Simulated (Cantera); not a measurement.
What does this Cantera script print?

```python
import numpy as np
import cantera as ct

gas = ct.Solution("gri30.yaml")
gas.TPX = 1348, 100000, {'CH2O': 0.004, 'O2': 0.05, 'N2': 1}
reactor = ct.IdealGasConstPressureReactor(gas, energy="off", clone=False)
net = ct.ReactorNet([reactor])
net.rtol, net.atol = 1e-08, 1e-18
show = ['CH2O', 'O2', 'C2H2', 'H', 'H2O2']
times = np.geomspace(0.0007, 100, 9)

steps = ct.SolutionArray(gas, extra=["t"])
rows = []
print(f"{'t/s':>10s}{'T/K':>9s}{'P/Pa':>11s}" + "".join(f"{s:>11s}" for s in show))
for t in times:
    while net.time < t:
        t_next = net.step()
        steps.append(gas.state, t=t_next)
    rows.append([np.interp(t, steps.t, y) for y in (steps.T, steps.P, *steps(*show).X.T)])
    print(f"{t:10.3e}{rows[-1][0]:9.1f}{rows[-1][1]:11.4g}" + "".join(f"{x:11.3e}" for x in rows[-1][2:]))
rate = np.gradient(steps.T, steps.t)
print("integrator steps:", len(steps.t))
if steps.T.max() > steps.T[0] + 200:
    print(f"time of steepest temperature rise: {steps.t[rate.argmax()]:.4e} s")
gas.TPX = 1348, 100000, {'CH2O': 0.004, 'O2': 0.05, 'N2': 1}
gas.equilibrate("TP")
print(f"equilibrium (TP): T = {gas.T:.1f} K  " + "  ".join(f"{s} {gas[s].X[0]:.3e}" for s in show))
```

It prints:

```
       t/s      T/K       P/Pa       CH2O         O2       C2H2          H       H2O2
 7.000e-04   1348.0      1e+05  1.367e-03  4.624e-02  9.496e-18  3.940e-06  4.409e-05
 3.086e-03   1348.0      1e+05  7.486e-14  4.425e-02  1.644e-26  2.920e-05  8.010e-08
 1.361e-02   1348.0      1e+05  3.306e-16  4.370e-02 -5.220e-30  1.229e-06  1.711e-08
 6.000e-02   1348.0      1e+05 -8.994e-20  4.364e-02 -6.749e-31  2.395e-08  1.680e-09
 2.646e-01   1348.0      1e+05 -2.176e-18  4.364e-02  1.458e-29  7.008e-10  1.805e-10
 1.167e+00   1348.0      1e+05  1.743e-18  4.364e-02 -1.237e-30  1.512e-10  6.539e-11
 5.144e+00   1348.0      1e+05  1.174e-23  4.364e-02 -1.962e-32  1.399e-10  6.198e-11
 2.268e+01   1348.0      1e+05  1.174e-23  4.364e-02 -1.016e-32  1.399e-10  6.198e-11
 1.000e+02   1348.0      1e+05  1.174e-23  4.364e-02  1.239e-33  1.399e-10  6.198e-11
integrator steps: 1914
equilibrium (TP): T = 1348.0 K  CH2O 1.178e-23  O2 4.351e-02  C2H2 6.557e-48  H 1.401e-10  H2O2 6.189e-11
```

Computed with Cantera and GRI-Mech 3.0 (53 species, 325 reactions).
